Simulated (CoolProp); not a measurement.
A single-stage vapour-compression cycle with the fluid: evaporating at 228.15 K (dew point), condensing at 262.15 K (bubble point), superheat 5 K, subcooling 2 K, compressor efficiency 0.9, no pressure losses. The same conditions are run with several fluids, on thermodynamics alone (safety and materials aside).

Values from CoolProp's reference Helmholtz-energy equation of state of each fluid (R1234ze(E): Thol 2016; n-butane: Bücker 2006; CH2F2 (R32): Tillner-Roth 1997; hydrogen sulfide: Lemmon 2006; R152A: Outcalt 1996; propane: Lemmon 2009).

```csv
fluid,cooling COP,pressure ratio,discharge temperature (K),refrigerating effect (kJ/kg),volumetric capacity (kJ/m³)
R1234ze(E),5.37,5.07,(withheld),173,(withheld)
n-butane,(withheld),5.25,278.0,359,138
CH2F2 (R32),5.18,4.00,316.5,(withheld),1290
hydrogen sulfide,5.19,(withheld),(withheld),468,1770
R152A,5.39,4.82,295.5,301,(withheld)
propane,5.37,3.75,282.8,362,(withheld)
```

**Question.** Complete the blanks.

**Answer.** 
- R1234ze(E), discharge temperature (K): 276.0
- R1234ze(E), volumetric capacity (kJ/m³): 289
- n-butane, cooling COP: 5.46
- CH2F2 (R32), refrigerating effect (kJ/kg): 326
- hydrogen sulfide, pressure ratio: 3.55
- hydrogen sulfide, discharge temperature (K): 327.9
- R152A, volumetric capacity (kJ/m³): 378
- propane, volumetric capacity (kJ/m³): 756
